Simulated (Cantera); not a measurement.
**HMDSO + O₃ + N₂ (silicon oxide and oxynitride deposition)**

Input: 1 mol HMDSO, 2.8 mol O₃, a varied amount of N₂, held at 10.0 Torr.

Method: chemical equilibrium by Gibbs-energy minimisation in Cantera with the NASA 1993 tables (ideal gas, pure condensed phases). Candidate condensed phases: C, C₆H₆, C₇H₈, C₈H₁₈, H₂O, Si, SiC, SiO₂, Si₂N₂O, Si₃N₄; 151 gas species. The feed counts by its element totals alone. N₂ is the only nitrogen source here; it is nearly inert below about 1500 K, so the nitride shown seldom forms there in practice. Mutual solubility and eutectic melting of coexisting phases are not modelled. The tables hold silica as quartz up to 1696 K and as liquid above; real silica turns to tridymite and cristobalite and melts near 1996 K. Kinetics and transport are ignored.

Map the stable condensed phases over T = 527, 627, 727, 827, 927, 1027, 1127, 1227, 1327, 1427, 1527 °C and n(N₂) in mol = 2.1, 3, 4.5, 6.5, 9.6, 14, 21, 30, 44, 65, 95, 140.


```
T in °C \ n(N₂) in mol
         2.1   3 4.5 6.5 9.6  14  21  30  44  65  95 140
   1527    A   A   A   A   A   A   A   A   A   A   A   A
   1427    A   A   A   A   A   A   A   A   A   A   A   A
   1327    B   B   B   B   B   B   B   B   B   A   A   A
   1227    B   B   B   B   B   B   B   B   B   B   B   B
   1127    B   B   B   B   B   B   B   B   B   B   B   B
   1027    B   B   B   B   B   B   B   B   B   B   B   B
    927    C   C   C   C   C   C   B   B   B   B   B   B
    827    C   C   C   C   C   C   C   C   C   C   C   B
    727    C   C   C   C   C   C   C   C   C   C   C   C
    627    C   C   C   C   C   C   C   C   C   C   C   C
    527    C   C   C   C   C   C   C   C   C   C   C   C
```
A: SiO₂; B: SiO₂ + Si₂N₂O; C: C + SiO₂.
